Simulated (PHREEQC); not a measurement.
Part of a PHREEQC output (ion-association model, phreeqc.dat) (species under 1e-09 mol/kgw left out):

```
Initial solution 1.

-----------------------------Solution composition------------------------------

	Elements           Molality       Moles

	K                 2.896e-01   2.896e-01
	P                 2.848e-01   2.848e-01

----------------------------Description of solution----------------------------

                                       pH  =   4.848      Charge balance
                                       pe  =   4.000
    Specific Conductance (µS/cm,  80°C)  = 56488
                        Density (g/cm³)  =   0.99777
                               Volume (L)  =   1.04127
                        Activity of water  =   0.990
                 Ionic strength (mol/kgw)  =   2.939e-01
                       Mass of water (kg)  =   1.000e+00
                 Total alkalinity (eq/kg)  =   4.800e-03
                       Temperature (°C)  =  80.00
                  Electrical balance (eq)  =  -3.533e-10
 Percent error, 100*(Cat-|An|)/(Cat+|An|)  =  -0.00
                               Iterations  =   9
                                  Total H  = 1.115772e+02
                                  Total O  = 5.664542e+01

----------------------------Distribution of species----------------------------

                                               Log       Log       Log    mole V
   Species          Molality    Activity  Molality  Activity     Gamma  cm³/mol

   H+              1.856e-05   1.418e-05    -4.731    -4.848    -0.117      0.00
   OH-             2.778e-08   1.800e-08    -7.556    -7.745    -0.189     -3.52
   H2O             5.551e+01   9.902e-01     1.744    -0.004     0.000     18.54
K             2.896e-01
   K+              2.890e-01   1.891e-01    -0.539    -0.723    -0.184     10.47
   KHPO4-          5.834e-04   4.077e-04    -3.234    -3.390    -0.156     36.70
P             2.848e-01
   H2PO4-          2.787e-01   1.948e-01    -0.555    -0.711    -0.156     32.74
   HPO4-2          4.896e-03   1.106e-03    -2.310    -2.956    -0.646      6.00
   H3PO4           6.612e-04   7.075e-04    -3.180    -3.150     0.029     49.08
   KHPO4-          5.834e-04   4.077e-04    -3.234    -3.390    -0.156     36.70
   PO4-3           3.602e-09   8.888e-11    -8.443   -10.051    -1.608    -24.13

------------------------------Saturation indices-------------------------------

  Phase               SI** log IAP   log K(353 K,   1 atm)

  H2(g)           -17.92    -21.05   -3.13  H2
  H2O(g)           -0.34     -0.00    0.33  H2O
  O2(g)           -32.20    -35.31   -3.11  O2

**For a gas, SI = log10(fugacity). Fugacity = pressure * phi / 1 atm.
  For ideal gases, phi = 1.
```

Q: What share of the P does its main species hold, and what mean charge does dissolved P carry?

A: H2PO4- holds 98 % of the P; over all its species the charge per P is -1.01.

Precipitation was switched off in this run. Species that the database lacks are ignored. Constants without temperature data keep their 25 °C values here. Rows of some solids may be left out of the saturation table. The pe isn't typed and stays at its default of 4, so the indices of metals, sulfur and redox gases mean little. Solids whose constants lack an enthalpy keep their 25 °C log K in the table.
